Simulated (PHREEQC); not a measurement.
Part of a PHREEQC output (ion-association model, wateq4f.dat) (species under 1e-09 mol/kgw left out):

```
Initial solution 1.

-----------------------------Solution composition------------------------------

	Elements           Molality       Moles

	B                 1.200e-01   1.200e-01
	F                 4.936e-01   4.936e-01
	N(-3)             5.200e-03   5.200e-03
	Si                5.300e-04   5.300e-04

----------------------------Description of solution----------------------------

                                       pH  =   1.029      Charge balance
                                       pe  =   4.000
                        Activity of water  =   0.996
                 Ionic strength (mol/kgw)  =   1.201e-01
                       Mass of water (kg)  =   1.000e+00
                 Total alkalinity (eq/kg)  =  -4.884e-01
                       Temperature (°C)  =  25.00
                  Electrical balance (eq)  =  -1.592e-11
 Percent error, 100*(Cat-|An|)/(Cat+|An|)  =  -0.00
                               Iterations  =  14
                                  Total H  = 1.111751e+02
                                  Total O  = 5.551401e+01

----------------------------Distribution of species----------------------------

                                               Log       Log       Log    mole V
   Species          Molality    Activity  Molality  Activity     Gamma  cm³/mol

   H+              1.143e-01   9.351e-02    -0.942    -1.029    -0.087      0.00
   H2O             5.551e+01   9.956e-01     1.744    -0.002     0.000     18.07
B             1.200e-01
   BF4-            1.158e-01   8.437e-02    -0.936    -1.074    -0.138     (0)
   BF3OH-          2.296e-03   1.673e-03    -2.639    -2.777    -0.138     (0)
   H3BO3           1.721e-03   1.769e-03    -2.764    -2.752     0.012     (0)
   BF2(OH)2-       1.691e-04   1.232e-04    -3.772    -3.909    -0.138     (0)
   BF(OH)3-        1.274e-07   9.284e-08    -6.895    -7.032    -0.138     (0)
F             4.936e-01
   BF4-            1.158e-01   8.437e-02    -0.936    -1.074    -0.138     (0)
   HF              1.798e-02   1.849e-02    -1.745    -1.733     0.012     (0)
   BF3OH-          2.296e-03   1.673e-03    -2.639    -2.777    -0.138     (0)
   H2F2            8.665e-04   8.908e-04    -3.062    -3.050     0.012     (0)
   SiF6-2          5.297e-04   1.877e-04    -3.276    -3.726    -0.451     (0)
   F-              1.764e-04   1.318e-04    -3.754    -3.880    -0.126     (0)
   BF2(OH)2-       1.691e-04   1.232e-04    -3.772    -3.909    -0.138     (0)
   HF2-            1.251e-05   9.353e-06    -4.903    -5.029    -0.126     (0)
   BF(OH)3-        1.274e-07   9.284e-08    -6.895    -7.032    -0.138     (0)
N(-3)         5.200e-03
   NH4+            5.200e-03   4.010e-03    -2.284    -2.397    -0.113     (0)
Si            5.300e-04
   SiF6-2          5.297e-04   1.877e-04    -3.276    -3.726    -0.451     (0)
   H4SiO4          2.953e-07   3.035e-07    -6.530    -6.518     0.012     (0)

------------------------------Saturation indices-------------------------------

  Phase               SI** log IAP   log K(298 K,   1 atm)

  Chalcedony       -2.96     -6.51   -3.55  SiO2
  Cristobalite     -2.93     -6.51   -3.59  SiO2
  H2(g)           -10.06    -13.21   -3.15  H2
  H2O(g)           -1.51     -0.00    1.51  H2O
  NH3(g)          -12.38    -10.61    1.77  NH3
  O2(g)           -63.07    -65.97   -2.89  O2
  Quartz           -2.53     -6.51   -3.98  SiO2
  Silicagel        -3.50     -6.51   -3.02  SiO2
  SiO2(a)          -3.80     -6.51   -2.71  SiO2

**For a gas, SI = log10(fugacity). Fugacity = pressure * phi / 1 atm.
  For ideal gases, phi = 1.
```

Task: What share of the F does its main species hold, and what mean charge does dissolved F carry?

Result: BF4- holds 94 % of the F; over all its species the charge per F is -0.24.

Precipitation was switched off in this run. SiF6-2 is the database's only silicon fluoride. Real BF4- forms and hydrolyses slowly; the run takes it at equilibrium. Rows of some solids may be left out of the saturation table. The pe isn't typed and stays at its default of 4, so the indices of metals, sulfur and redox gases mean little.
